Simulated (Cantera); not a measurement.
Silicates and aluminates: Al₂O₃ + MgO + O₂

A closed system holds: 1 mol Al₂O₃, 2.8 mol MgO, 0.14 mol O₂, at 2250 °C and 1.70 mbar.

Method: chemical equilibrium by Gibbs-energy minimisation in Cantera with the NASA 1993 tables (ideal gas, pure condensed phases). Candidate condensed phases: Al, Al₂O₃, Mg, MgAl₂O₄, MgO; 12 gas species. Condensed phases not in the tables: alloys, solid solutions and most ternary compounds. Kinetics and transport are ignored.

The x(Mg) is 0.559 and the x(O₂) is 0.230. The x(O) comes out as 0.189 and the x(MgO) is 0.0213. The x(AlO) is 0.000202 and the x(Al) is 1.68e-5. The x(AlO₂) comes out as 3.19e-6. The n(MgAl₂O₄(l)) is 1.000 mol. The gas amount is 3.101 mol. The log10 activity of Mg(l) (absent) is -5.16 and the log10 activity of Al(l) (absent) is -6.95.
